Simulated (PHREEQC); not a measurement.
PHREEQC input (ion-association model, phreeqc.dat):

```
SOLUTION 1
  temp 35
  units mol/kgw
  pH 7 charge
  S(6) 0.078
  Cu(2) 0.078
END
```

Output (species under 1e-08 mol/kgw left out):

```
Initial solution 1.

-----------------------------Solution composition------------------------------

	Elements           Molality       Moles

	Cu(2)             7.800e-02   7.800e-02
	S(6)              7.800e-02   7.800e-02

----------------------------Description of solution----------------------------

                                       pH  =   4.451      Charge balance
                                       pe  =   4.000
    Specific Conductance (µS/cm,  35°C)  = 8778
                        Density (g/cm³)  =   1.00624
                               Volume (L)  =   1.00617
                        Activity of water  =   0.998
                 Ionic strength (mol/kgw)  =   1.636e-01
                       Mass of water (kg)  =   1.000e+00
                 Total alkalinity (eq/kg)  =  -2.579e-15
                       Temperature (°C)  =  35.00
                  Electrical balance (eq)  =  -6.260e-14
 Percent error, 100*(Cat-|An|)/(Cat+|An|)  =  -0.00
                               Iterations  =   9
                                  Total H  = 1.110127e+02
                                  Total O  = 5.581833e+01

----------------------------Distribution of species----------------------------

                                               Log       Log       Log    mole V
   Species          Molality    Activity  Molality  Activity     Gamma  cm³/mol

   H+              4.412e-05   3.542e-05    -4.355    -4.451    -0.095      0.00
   H2O             5.551e+01   9.980e-01     1.744    -0.001     0.000     18.12
Cu(2)         7.800e-02
   Cu+2            4.084e-02   1.395e-02    -1.389    -1.855    -0.466    -25.89
   CuSO4           3.704e-02   3.846e-02    -1.431    -1.415     0.016     14.18
   Cu2(OH)2+2      5.543e-05   1.768e-05    -4.256    -4.752    -0.496     (0)
   CuOH+           5.389e-06   3.932e-06    -5.268    -5.405    -0.137     (0)
   Cu(OH)2         2.229e-07   2.315e-07    -6.652    -6.635     0.016     (0)
S(6)          7.800e-02
   SO4-2           4.089e-02   1.263e-02    -1.388    -1.899    -0.510     17.02
   CuSO4           3.704e-02   3.846e-02    -1.431    -1.415     0.016     14.18
   HSO4-           7.257e-05   5.454e-05    -4.139    -4.263    -0.124     41.18

------------------------------Saturation indices-------------------------------

  Phase               SI** log IAP   log K(308 K,   1 atm)

  H2(g)           -16.97    -20.09   -3.12  H2
  H2O(g)           -1.26     -0.00    1.26  H2O
  O2(g)           -46.12    -49.07   -2.96  O2

**For a gas, SI = log10(fugacity). Fugacity = pressure * phi / 1 atm.
  For ideal gases, phi = 1.
```

This is a speciation only: nothing precipitates in the calculation. Rows of some solids may be left out of the saturation table. The pe isn't typed and stays at its default of 4, so the indices of metals, sulfur and redox gases mean little. Solids whose constants lack an enthalpy keep their 25 °C log K in the table.
